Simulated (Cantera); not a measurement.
Input (Python, Cantera) and output of one run.

```python
import numpy as np
import cantera as ct

gas_names = """
    C CCL CCL2 CCL3 CCL4 CH CHCL CHCL3 CH2 CH2CL2 CH3 CH3CL CH4 C2 C2CL2 C2CL4 C2CL6 C2H C2HCL
    C2H2,acetylene C2H2,vinylidene C2H3,vinyl C2H4 C2H5 C2H6 C3 C3H3,propargyl C3H4,allene C3H4,propyne
    C3H4,cyclo- C3H5,allyl C3H6,propylene C3H6,cyclo- C3H7,n-propyl C3H7,i-propyl C3H8 C4 C4H2
    C4H4,1,3-cyclo- C4H6,butadiene C4H6,2-butyne C4H6,cyclo- C4H8,1-butene C4H8,cis2-buten
    C4H8,tr2-butene C4H8,isobutene C4H8,cyclo- C4H9,n-butyl C4H9,i-butyl C4H9,s-butyl C4H9,t-butyl
    C4H10,isobutane C4H10,n-butane C5 C5H6,1,3cyclo- C5H8,cyclo- C5H10,1-pentene C5H10,cyclo-
    C5H11,pentyl C5H11,t-pentyl C5H12,n-pentane C5H12,i-pentane CH3C(CH3)2CH3 C6H2 C6H5,phenyl C6H6
    C6H10,cyclo- C6H12,1-hexene C6H12,cyclo- C6H13,n-hexyl C7H7,benzyl C7H8 C7H14,1-heptene
    C7H15,n-heptyl C7H16,n-heptane C8H8,styrene C8H10,ethylbenz C8H16,1-octene C8H17,n-octyl
    C8H18,isooctane C8H18,n-octane C9H19,n-nonyl C10H8,naphthale C10H21,n-decyl C12H9,o-bipheny
    C12H10,bipheny CL CL2 H HCL H2 Si SiC SiC2 SiC4H12 SiCL SiCL2 SiCL3 SiCL4 SiH SiHCL3 SiH2 SiH2CL2
    SiH3 SiH3CL SiH4 Si2 Si2C Si3
""".split()
cond_names = """
    C(gr) C6H6(L) C7H8(L) C8H18(L),n-octa Si(cr) Si(L) SiC(b)
""".split()


def load(file, names, dense=False):
    # The tables refer to 1 bar. Condensed volumes are neglected.
    table = {s.name: s for s in ct.Species.list_from_file(file)}
    out = []
    for n in names:
        d = dict(table[n].input_data)
        d["thermo"] = dict(d["thermo"], **{"reference-pressure": 1e5})
        if dense:
            d["equation-of-state"] = {"model": "constant-volume", "density": "1e6 g/cm^3"}
        out.append(ct.Species.from_dict(d))
    return out


gas = ct.Solution(thermo="ideal-gas", species=load("nasa_gas.yaml", gas_names))
cond = {s.name: ct.Solution(thermo="fixed-stoichiometry", species=[s], name=s.name)
        for s in load("nasa_condensed.yaml", cond_names, dense=True)}
atoms = {
    'Si(CH3)4': {'Si': 1, 'C': 4, 'H': 12},
    'H2': {'H': 2},
    'HCl': {'H': 1, 'CL': 1},
}
top_T = {'C(gr)': 4500, 'SiC(b)': 3050}  # K; cautious upper limits of use, not melting points


def equilibrate(T, P, feed):
    n = {}
    for name, mol in feed.items():
        for a, k in atoms[name].items():
            n[a] = n.get(a, 0.0) + k * mol
    gas.TPX = T, P, n
    mass = sum(n.values()) * gas.mean_molecular_weight
    gas.equilibrate("TP")
    valid = [c for c in cond.values() if c.min_temp <= T <= top_T.get(c.name, c.max_temp)]
    mix = ct.Mixture([(gas, mass / gas.mean_molecular_weight)] + [(c, 0.0) for c in valid])
    mix.T, mix.P = T, P
    mix.equilibrate("TP", solver="vcs", rtol=1e-11, max_steps=5000)
    return mix


results = []
feed = {'Si(CH3)4': 1, 'H2': 1200, 'HCl': 0.03}  # mol
P = 100000  # Pa
for T in [1200, 1250, 1300, 1350, 1400, 1450, 1500, 1550, 1600, 1650, 1700, 1750, 1800]:
    mix = equilibrate(T, P, feed)
    results.append((T, P, feed, dict(zip(mix.species_names, mix.species_moles))))

top = {s: max(r[3][s] / sum(r[3][g] for g in gas_names) for r in results) for s in gas_names}
cols = sorted((s for s in top if top[s] > 0.0001), key=lambda s: -top[s])[:5]
seen = [c for c in cond_names if any(r[3].get(c, 0) > 1e-12 for r in results)]
print("log10 of partial pressures in bar; condensed amounts in mol")
print(f"{'T/K':>10s}" + "".join(f"{s[:9]:>10s}" for s in cols + seen))
for T, P, feed, n in results:
    ng = sum(n[g] for g in gas_names)
    print(f"{T:10.4g}" + "".join(f"{np.log10(max(n[s] / ng * P / 1e5, 1e-99)):10.3f}" for s in cols)
          + "".join(f"{n.get(c, 0):10.4g}" for c in seen))
```

Result:

```
log10 of partial pressures in bar; condensed amounts in mol
       T/K        H2       CH4         H C2H2,acet     C(gr)    SiC(b)
      1200    -0.001    -2.603    -6.705    -8.589         0         1
      1250    -0.001    -2.603    -6.316    -7.884         0         1
      1300    -0.001    -2.603    -5.957    -7.234         0         1
      1350    -0.001    -2.603    -5.623    -6.632         0         1
      1400    -0.001    -2.604    -5.314    -6.074         0         1
      1450    -0.001    -2.605    -5.025    -5.556         0         1
      1500    -0.001    -2.607    -4.755    -5.075         0         1
      1550    -0.001    -2.694    -4.502    -4.796    0.5164         1
      1600    -0.001    -2.789    -4.265    -4.561    0.9655    0.9999
      1650    -0.001    -2.878    -4.042    -4.342     1.284    0.9998
      1700    -0.001    -2.962    -3.832    -4.135     1.495    0.9997
      1750    -0.001    -3.041    -3.634    -3.940     1.612    0.9994
      1800    -0.001    -3.115    -3.446    -3.757     1.637    0.9989
```

Equilibrium computed with Cantera from the NASA thermochemical tables; the gas is ideal and each condensed phase is pure.
